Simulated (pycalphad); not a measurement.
Al-Ta solution, phase liquid, at 2900 K; mixing quantities and activities refer to the pure elements in the same phase at that temperature, stable or not. Over part of the range this solution is metastable.

Computed with pycalphad from the COST 507 light-alloy database (1999), at 1 atm. No gas phase is included, though pure Al would boil below 2900 K. The database dates from 1999; later assessments differ in places, in temperatures and in the compounds included.

```csv
x(Ta),ΔH mix (kJ/mol),ΔG mix (kJ/mol),excess S (J/mol/K),a(Al),a(Ta)
0.02,-1.70,-2.36,-0.59,0.981,0.0191
0.05,___,___,-1.43,___,___
0.1,-8.31,-8.32,-2.70,0.921,0.0669
0.2,-15.72,-13.87,-4.80,0.842,0.112
0.3,-21.60,-18.06,-6.30,0.731,0.171
0.4,-25.47,-20.82,-7.20,0.585,0.258
0.5,___,___,-7.50,___,___
0.6,-26.04,-21.39,-7.20,0.287,0.523
0.7,-22.61,-19.07,-6.30,0.180,0.674
0.8,-16.88,-15.02,-4.80,0.105,0.806
0.9,-9.17,-9.18,-2.70,0.0525,0.909
0.95,-4.73,-5.39,-1.43,0.0284,0.953
0.98,-1.92,-2.58,-0.59,0.0123,0.981
```

### Question
Some entries are withheld; supply them.

### Answer

- 0.05, ΔH mix (kJ/mol): -4.22
- 0.05, ΔG mix (kJ/mol): -4.87
- 0.05, a(Al): 0.957
- 0.05, a(Ta): 0.0407
- 0.5, ΔH mix (kJ/mol): -27.00
- 0.5, ΔG mix (kJ/mol): -21.96
- 0.5, a(Al): 0.428
- 0.5, a(Ta): 0.378
